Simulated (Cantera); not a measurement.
**Reactions in the system Cu-F-O**

Source: NASA polynomial tables (part measured, part estimated), evaluated in Cantera. Values are per mole of reaction as written; species without (g) are pure solids or liquids, kept so even where they would boil at 1 bar.

4 CuF2 + O2(g) → 2 Cu2O + 8 F(g)

| T (K) | ΔH° (kJ) | ΔS° (J/K) | ΔG° (kJ) | log10 K | condensed phases |
|---|---|---|---|---|---|
| 300 | 2449.4 | 940.0 | 2167.4 | -377.37 | CuF2(s), Cu2O(s) |
| 850 | 2433.0 | 915.9 | 1654.5 | -101.67 | CuF2(s), Cu2O(s) |
| 1050 | 2420.7 | 902.9 | 1472.7 | -73.26 | CuF2(s), Cu2O(s) |
| 1250 | 2182.3 | 688.5 | 1321.6 | -55.23 | CuF2(l), Cu2O(s) |
| 1450 | 2164.8 | 675.5 | 1185.3 | -42.70 | CuF2(l), Cu2O(s) |
| 1650 | 2279.7 | 751.4 | 1039.8 | -32.92 | CuF2(l), Cu2O(l) |
| 1850 | 2265.4 | 743.3 | 890.3 | -25.14 | CuF2(l), Cu2O(l) |
| 2050 | 2250.9 | 735.9 | 742.4 | -18.92 | CuF2(l), Cu2O(l) |
| 2250 | 2236.3 | 729.1 | 595.9 | -13.83 | CuF2(l), Cu2O(l) |
| 2450 | 2221.6 | 722.8 | 450.7 | -9.61 | CuF2(l), Cu2O(l) |

2 F2(g) + Cu2O → 2 CuF2 + O(g)

```tsv
T (K)	ΔH° (kJ)	ΔS° (J/K)	ΔG° (kJ)	log10 K	condensed phases
300	-657.9	-181.8	-603.3	105.05	Cu2O(s), CuF2(s)
850	-636.5	-143.1	-514.9	31.64	Cu2O(s), CuF2(s)
1050	-627.3	-133.4	-487.3	24.24	Cu2O(s), CuF2(s)
1250	-505.6	-23.9	-475.7	19.88	Cu2O(s), CuF2(l)
1450	-494.6	-15.8	-471.7	16.99	Cu2O(s), CuF2(l)
1650	-550.1	-52.5	-463.5	14.67	Cu2O(l), CuF2(l)
1850	-541.3	-47.5	-453.5	12.80	Cu2O(l), CuF2(l)
2050	-532.5	-42.9	-444.5	11.33	Cu2O(l), CuF2(l)
2250	-523.7	-38.9	-436.3	10.13	Cu2O(l), CuF2(l)
2450	-514.9	-35.1	-428.9	9.14	Cu2O(l), CuF2(l)
```
